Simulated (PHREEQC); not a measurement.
PHREEQC input (ion-association model, wateq4f.dat):

```
SOLUTION 1
  temp 20
  units mmol/kgw
  pH 7 charge
  N(5) 0.15
  Cl 0.69
  Fe(3) 0.23
  S(6) 0.19
  Mn(2) 0.19
END
```

Output (species under 1e-10 mol/kgw left out):

```
Initial solution 1.

-----------------------------Solution composition------------------------------

	Elements           Molality       Moles

	Cl                6.900e-04   6.900e-04
	Fe(3)             2.300e-04   2.300e-04
	Mn(2)             1.900e-04   1.900e-04
	N(5)              1.500e-04   1.500e-04
	S(6)              1.900e-04   1.900e-04

----------------------------Description of solution----------------------------

                                       pH  =   3.392      Charge balance
                                       pe  =   4.000
                        Activity of water  =   1.000
                 Ionic strength (mol/kgw)  =   1.707e-03
                       Mass of water (kg)  =   1.000e+00
                 Total alkalinity (eq/kg)  =  -6.100e-04
                       Temperature (°C)  =  20.00
                  Electrical balance (eq)  =   7.535e-18
 Percent error, 100*(Cat-|An|)/(Cat+|An|)  =   0.00
                               Iterations  =  10
                                  Total H  = 1.110131e+02
                                  Total O  = 5.550771e+01

----------------------------Distribution of species----------------------------

                                               Log       Log       Log    mole V
   Species          Molality    Activity  Molality  Activity     Gamma  cm³/mol

   H+              4.232e-04   4.054e-04    -3.373    -3.392    -0.019      0.00
   H2O             5.551e+01   1.000e+00     1.744    -0.000     0.000     18.05
Cl            6.900e-04
   Cl-             6.894e-04   6.585e-04    -3.162    -3.181    -0.020     (0)
   MnCl+           4.369e-07   4.177e-07    -6.360    -6.379    -0.020     (0)
   FeCl+2          1.823e-07   1.522e-07    -6.739    -6.818    -0.078     (0)
   FeCl2+          5.506e-10   5.261e-10    -9.259    -9.279    -0.020     (0)
   MnCl2           1.200e-10   1.200e-10    -9.921    -9.921     0.000     (0)
Fe(3)         2.300e-04
   FeOH+2          1.271e-04   1.062e-04    -3.896    -3.974    -0.078     (0)
   Fe(OH)2+        7.478e-05   7.150e-05    -4.126    -4.146    -0.019     (0)
   Fe+3            1.323e-05   8.994e-06    -4.878    -5.046    -0.168     (0)
   FeSO4+          1.295e-05   1.238e-05    -4.888    -4.907    -0.020     (0)
   Fe2(OH)2+4      7.767e-07   3.744e-07    -6.110    -6.427    -0.317     (0)
   FeCl+2          1.823e-07   1.522e-07    -6.739    -6.818    -0.078     (0)
   Fe(SO4)2-       3.902e-08   3.728e-08    -7.409    -7.428    -0.020     (0)
   Fe3(OH)4+5      2.797e-08   8.941e-09    -7.553    -8.049    -0.495     (0)
   Fe(OH)3         1.819e-08   1.820e-08    -7.740    -7.740     0.000     (0)
   FeHSO4+2        1.622e-08   1.351e-08    -7.790    -7.869    -0.079     (0)
   FeCl2+          5.506e-10   5.261e-10    -9.259    -9.279    -0.020     (0)
Mn(2)         1.900e-04
   Mn+2            1.860e-04   1.557e-04    -3.730    -3.808    -0.077     (0)
   MnSO4           3.528e-06   3.529e-06    -5.452    -5.452     0.000     (0)
   MnCl+           4.369e-07   4.177e-07    -6.360    -6.379    -0.020     (0)
   MnCl2           1.200e-10   1.200e-10    -9.921    -9.921     0.000     (0)
N(5)          1.500e-04
   NO3-            1.500e-04   1.432e-04    -3.824    -3.844    -0.020     (0)
S(6)          1.900e-04
   SO4-2           1.682e-04   1.405e-04    -3.774    -3.852    -0.078     (0)
   FeSO4+          1.295e-05   1.238e-05    -4.888    -4.907    -0.020     (0)
   HSO4-           5.206e-06   4.975e-06    -5.283    -5.303    -0.020     (0)
   MnSO4           3.528e-06   3.529e-06    -5.452    -5.452     0.000     (0)
   Fe(SO4)2-       3.902e-08   3.728e-08    -7.409    -7.428    -0.020     (0)
   FeHSO4+2        1.622e-08   1.351e-08    -7.790    -7.869    -0.079     (0)

------------------------------Saturation indices-------------------------------

  Phase               SI** log IAP   log K(293 K,   1 atm)

  Birnessite      -25.84     17.76   43.60  MnO2
  Fe(OH)2.7Cl.3     6.20      3.16   -3.04  Fe(OH)2.7Cl0.3
  Fe(OH)3(a)        0.24      5.13    4.89  Fe(OH)3
  Goethite          5.95      5.13   -0.82  FeOOH
  H2(g)           -14.78    -17.91   -3.13  H2
  H2O(g)           -1.64     -0.00    1.64  H2O
  Hausmannite     -38.57     23.71   62.29  Mn3O4
  Hematite         13.88     10.26   -3.62  Fe2O3
  JarositeH        -1.18     -5.88   -4.70  (H3O)Fe3(SO4)2(OH)6
  Maghemite         3.87     10.26    6.39  Fe2O3
  Manganite       -14.97     10.37   25.34  MnOOH
  MnCl2:4H2O      -12.66    -10.17    2.49  MnCl2:4H2O
  MnSO4           -10.52     -7.66    2.86  MnSO4
  Nsutite         -24.80     17.76   42.56  MnO2
  O2(g)           -55.34    -58.20   -2.85  O2
  Pyrochroite     -12.22      2.98   15.20  Mn(OH)2
  Pyrolusite      -24.43     17.76   42.19  MnO2

**For a gas, SI = log10(fugacity). Fugacity = pressure * phi / 1 atm.
  For ideal gases, phi = 1.
```

This is a speciation only: nothing precipitates in the calculation. Examples of supersaturated solids here: Fe(OH)3(a), Hematite (slow to form). Others may be too. Rows of some solids may be left out of the saturation table. The pe isn't typed and stays at its default of 4, so the indices of metals, sulfur and redox gases mean little.
